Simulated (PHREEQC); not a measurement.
PHREEQC input (ion-association model, wateq4f.dat):

```
SOLUTION 1
  temp 32
  units mol/kgw
  pH 7 charge
  Cl 0.0742
  Ba 0.0046
  F 4.5e-05
  Na 0.065045
END
```

Output (species under 1e-12 mol/kgw left out):

```
Initial solution 1.

-----------------------------Solution composition------------------------------

	Elements           Molality       Moles

	Ba                4.600e-03   4.600e-03
	Cl                7.420e-02   7.420e-02
	F                 4.500e-05   4.500e-05
	Na                6.505e-02   6.505e-02

----------------------------Description of solution----------------------------

                                       pH  =   6.884      Charge balance
                                       pe  =   4.000
                        Activity of water  =   0.998
                 Ionic strength (mol/kgw)  =   7.884e-02
                       Mass of water (kg)  =   1.000e+00
                 Total alkalinity (eq/kg)  =   6.567e-18
                       Temperature (°C)  =  32.00
                  Electrical balance (eq)  =   4.541e-15
 Percent error, 100*(Cat-|An|)/(Cat+|An|)  =   0.00
                               Iterations  =   4
                                  Total H  = 1.110124e+02
                                  Total O  = 5.550622e+01

----------------------------Distribution of species----------------------------

                                               Log       Log       Log    mole V
   Species          Molality    Activity  Molality  Activity     Gamma  cm³/mol

   OH-             1.638e-07   1.273e-07    -6.786    -6.895    -0.110     (0)
   H+              1.569e-07   1.308e-07    -6.804    -6.884    -0.079      0.00
   H2O             5.551e+01   9.976e-01     1.744    -0.001     0.000     18.11
Ba            4.600e-03
   Ba+2            4.600e-03   1.846e-03    -2.337    -2.734    -0.396     (0)
   BaOH+           5.996e-10   4.772e-10    -9.222    -9.321    -0.099     (0)
Cl            7.420e-02
   Cl-             7.420e-02   5.782e-02    -1.130    -1.238    -0.108     (0)
F             4.500e-05
   F-              4.399e-05   3.419e-05    -4.357    -4.466    -0.110     (0)
   NaF             9.984e-07   1.017e-06    -6.001    -5.993     0.008     (0)
   HF              7.481e-09   7.619e-09    -8.126    -8.118     0.008     (0)
   HF2-            1.350e-12   1.049e-12   -11.870   -11.979    -0.110     (0)
Na            6.505e-02
   Na+             6.504e-02   5.168e-02    -1.187    -1.287    -0.100     (0)
   NaF             9.984e-07   1.017e-06    -6.001    -5.993     0.008     (0)

------------------------------Saturation indices-------------------------------

  Phase               SI** log IAP   log K(305 K,   1 atm)

  BaF2             -5.92    -11.67   -5.74  BaF2
  H2(g)           -21.77    -24.95   -3.18  H2
  H2O(g)           -1.33     -0.00    1.33  H2O
  Halite           -4.12     -2.52    1.60  NaCl
  O2(g)           -37.34    -40.28   -2.94  O2

**For a gas, SI = log10(fugacity). Fugacity = pressure * phi / 1 atm.
  For ideal gases, phi = 1.
```

Precipitation was switched off in this run. Complexes and solids missing from the database can't appear. Rows of some solids may be left out of the saturation table. The pe isn't typed and stays at its default of 4, so the indices of metals, sulfur and redox gases mean little. Solids whose constants lack an enthalpy keep their 25 °C log K in the table.
